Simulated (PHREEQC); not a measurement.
Part of a PHREEQC output (ion-association model, phreeqc.dat) (species under 1e-09 mol/kgw left out):

```
Initial solution 1.

-----------------------------Solution composition------------------------------

	Elements           Molality       Moles

	F                 1.343e-03   1.343e-03
	S(6)              6.700e-03   6.700e-03
	Si                2.800e-05   2.800e-05
	Tma               4.300e-05   4.300e-05

----------------------------Description of solution----------------------------

                                       pH  =   2.013      Charge balance
                                       pe  =   4.000
    Specific Conductance (µS/cm,  25°C)  = 4143
                        Density (g/cm³)  =   0.99755
                               Volume (L)  =   1.00315
                        Activity of water  =   1.000
                 Ionic strength (mol/kgw)  =   1.486e-02
                       Mass of water (kg)  =   1.000e+00
                 Total alkalinity (eq/kg)  =  -1.470e-02
                       Temperature (°C)  =  25.00
                  Electrical balance (eq)  =   4.689e-18
 Percent error, 100*(Cat-|An|)/(Cat+|An|)  =   0.00
                               Iterations  =  10
                                  Total H  = 1.110272e+02
                                  Total O  = 5.553313e+01

----------------------------Distribution of species----------------------------

                                               Log       Log       Log    mole V
   Species          Molality    Activity  Molality  Activity     Gamma  cm³/mol

   H+              1.079e-02   9.711e-03    -1.967    -2.013    -0.046      0.00
   H2O             5.551e+01   9.997e-01     1.744    -0.000     0.000     18.07
F             1.343e-03
   HF              1.243e-03   1.248e-03    -2.905    -2.904     0.001     12.50
   F-              9.714e-05   8.568e-05    -4.013    -4.067    -0.055     -1.23
   HF2-            4.636e-07   4.102e-07    -6.334    -6.387    -0.053     22.15
   SiF6-2          2.393e-07   1.485e-07    -6.621    -6.828    -0.207     42.91
S(6)          6.700e-03
   SO4-2           4.033e-03   2.499e-03    -2.394    -2.602    -0.208     14.85
   HSO4-           2.667e-03   2.360e-03    -2.574    -2.627    -0.053     40.36
Si            2.800e-05
   H4SiO4          2.776e-05   2.786e-05    -4.557    -4.555     0.001     52.08
   SiF6-2          2.393e-07   1.485e-07    -6.621    -6.828    -0.207     42.91
Tma           4.300e-05
   Tma+            4.300e-05   3.801e-05    -4.367    -4.420    -0.054     (0)

------------------------------Saturation indices-------------------------------

  Phase               SI** log IAP   log K(298 K,   1 atm)

  Chalcedony       -1.00     -4.55   -3.55  SiO2
  H2(g)           -12.07    -15.18   -3.10  H2
  H2O(g)           -1.50     -0.00    1.50  H2O
  O2(g)           -59.14    -62.03   -2.89  O2
  Quartz           -0.57     -4.55   -3.98  SiO2
  SiO2(a)          -1.84     -4.55   -2.71  SiO2

**For a gas, SI = log10(fugacity). Fugacity = pressure * phi / 1 atm.
  For ideal gases, phi = 1.
```

Question: What share of the S does its main species hold, and what mean charge does dissolved S carry?

Answer: SO4-2 holds 60 % of the S; over all its species the charge per S is -1.60.

This is a speciation only: nothing precipitates in the calculation. Species that the database lacks are ignored. (CH3)4N+ isn't in the database: it is added as a free cation with an ion size of 4 Å. SiF6-2 is the database's only silicon fluoride. Rows of some solids may be left out of the saturation table. The pe isn't typed and stays at its default of 4, so the indices of metals, sulfur and redox gases mean little.
